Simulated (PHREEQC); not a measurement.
PHREEQC input (Pitzer model, pitzer.dat):

```
SOLUTION 1
  temp 25
  units mol/kgw
  pH 7 charge
  S(6) 0.0041
  Cl 0.0032
  Ca 0.0016
  Si 1.7e-05
END
```

Output:

```
Initial solution 1.

-----------------------------Solution composition------------------------------

	Elements           Molality       Moles

	Ca                1.600e-03   1.600e-03
	Cl                3.200e-03   3.200e-03
	S(6)              4.100e-03   4.100e-03
	Si                1.700e-05   1.700e-05

----------------------------Description of solution----------------------------

                                       pH  =   2.203      Charge balance
                                       pe  =   4.000
    Specific Conductance (µS/cm,  25°C)  = 3119
                        Density (g/cm³)  =   0.99750
                               Volume (L)  =   1.00309
                        Activity of water  =   1.000
                 Ionic strength (mol/kgw)  =   1.487e-02
                       Mass of water (kg)  =   1.000e+00
                 Total alkalinity (eq/kg)  =  -8.200e-03
                       Temperature (°C)  =  25.00
                  Electrical balance (eq)  =  -1.861e-13
 Percent error, 100*(Cat-|An|)/(Cat+|An|)  =  -0.00
                               Iterations  =  16
                         Gamma iterations  =   3
                      Osmotic coefficient  =   0.91787
                         Density of water  =   0.99704
                                  Total H  = 1.110207e+02
                                  Total O  = 5.552268e+01

----------------------------Distribution of species----------------------------

                                                    MacInnes  MacInnes
                                MacInnes       Log       Log       Log    mole V
   Species          Molality    Activity  Molality  Activity     Gamma  cm³/mol

   H+              7.085e-03   6.263e-03    -2.150    -2.203    -0.054      0.00
   OH-             1.864e-12   1.616e-12   -11.729   -11.792    -0.062     -4.01
   H2O             5.551e+01   9.997e-01     1.744    -0.000     0.000     18.07
Ca            1.600e-03
   Ca+2            1.600e-03   8.556e-04    -2.796    -3.068    -0.272    -17.87
Cl            3.200e-03
   Cl-             3.200e-03   2.827e-03    -2.495    -2.549    -0.054     18.16
S(6)          4.100e-03
   SO4-2           2.985e-03   1.663e-03    -2.525    -2.779    -0.254     14.83
   HSO4-           1.115e-03   9.920e-04    -2.953    -3.003    -0.051     40.36
Si            1.700e-05
   H4SiO4          1.700e-05   1.700e-05    -4.770    -4.769     0.000     52.08
   H3SiO4-         4.579e-13   4.004e-13   -12.339   -12.398    -0.058     28.06
   H2SiO4-2        7.312e-24   4.349e-24   -23.136   -23.362    -0.226     (0)

------------------------------Saturation indices-------------------------------

  Phase               SI** log IAP   log K(298 K,   1 atm)

  Chalcedony       -1.22     -4.77   -3.55  SiO2
  Gypsum           -1.25     -5.85   -4.60  CaSO4:2H2O
  H2O(g)           -1.50     -0.00    1.50  H2O
  Portlandite     -21.46    -26.65   -5.19  Ca(OH)2
  Quartz           -0.79     -4.77   -3.98  SiO2
  SiO2(a)          -2.11     -4.77   -2.66  SiO2

**For a gas, SI = log10(fugacity). Fugacity = pressure * phi / 1 atm.
  For ideal gases, phi = 1.
```

Precipitation was switched off in this run. Rows of some solids may be left out of the saturation table. The pe isn't typed and stays at its default of 4, so the indices of metals, sulfur and redox gases mean little.
